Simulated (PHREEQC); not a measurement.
# Spent oxide etchant: speciation

Solution (50 °C): 0.0016 mol HF, 0.00019 mol H2SiF6, 0.0053 mol H3PO4 and 0.00019 mol HNO3 per kg of water. Closed to the air; pH follows from the charge balance.

All values are PHREEQC results (ion-association model, phreeqc.dat), not measurements.

Each row changes one thing in this solution. No solid was allowed to form.

| case | pH | ionic strength (mol/kgw) | H2PO4- (mol/kgw) | HF (mol/kgw) | H3PO4 (mol/kgw) | F- (mol/kgw) | SI of Quartz (SiO2) |
|---|---|---|---|---|---|---|---|
| as made | 2.45 | 0.00375 | 0.00324 | 0.00241 | 0.00206 | 0.000306 | -0.09 |
| diluted 10-fold with water | 3.23 | 0.000611 | 0.000477 | 0.000159 | 5.33e-5 | 0.000115 | -1.08 |
| HNO3 from 0.00019 to 0.000171 mol/kgw | 2.46 | 0.00374 | 0.00324 | 0.00241 | 0.00206 | 0.000307 | -0.09 |
| H3PO4 from 0.0053 to 0.00795 mol/kgw | 2.35 | 0.00484 | 0.00439 | 0.00247 | 0.00356 | 0.000247 | -0.09 |
| H2SiF6 from 0.00019 to 0.00095 mol/kgw | 2.38 | 0.00485 | 0.00303 | 0.00454 | 0.00227 | 0.000491 | +0.40 |
| HF from 0.0016 to 0.00016 mol/kgw | 2.47 | 0.00362 | 0.00328 | 0.00115 | 0.00202 | 0.000151 | -0.08 |
| 0.0037 mol/kgw K2CO3 added | 3.90 | 0.00754 | 0.00518 | 0.000589 | 0.000116 | 0.00214 | -0.08 |
| H2SiF6 from 0.00019 to 1.9e-05 mol/kgw | 2.46 | 0.00366 | 0.00327 | 0.00151 | 0.00203 | 0.000197 | -1.08 |

Some of these states are supersaturated (in Quartz (slow to form), for instance). Constants without temperature data keep their 25 °C values here. SiF6-2 is the database's only silicon fluoride.
